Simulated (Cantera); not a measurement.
## Reactions in the system Cl-H-Ti

Source: NASA polynomial tables (part measured, part estimated), evaluated in Cantera. Values are per mole of reaction as written; species without (g) are pure solids or liquids, kept so even where they would boil at 1 bar.

TiCl4 + Ti = 2 TiCl2

```csv
T (K),ΔH° (kJ),ΔS° (J/K),ΔG° (kJ),log10 K
373,-228.9,-114.9,-186.1,26.06
423,-230.2,-118.2,-180.2,22.26
473,-231.4,-120.8,-174.3,19.24
523,-232.5,-123.1,-168.2,16.80
```

Ti + 3 HCl(g) = TiCl3 + 3 H(g)

| T (K) | ΔH° (kJ) | ΔS° (J/K) | ΔG° (kJ) | log10 K |
|---|---|---|---|---|
| 373 | 212.7 | -97.0 | 248.9 | -34.85 |
| 423 | 215.0 | -91.0 | 253.6 | -31.31 |
| 473 | 217.4 | -85.7 | 258.0 | -28.49 |
| 523 | 219.8 | -81.0 | 262.1 | -26.18 |
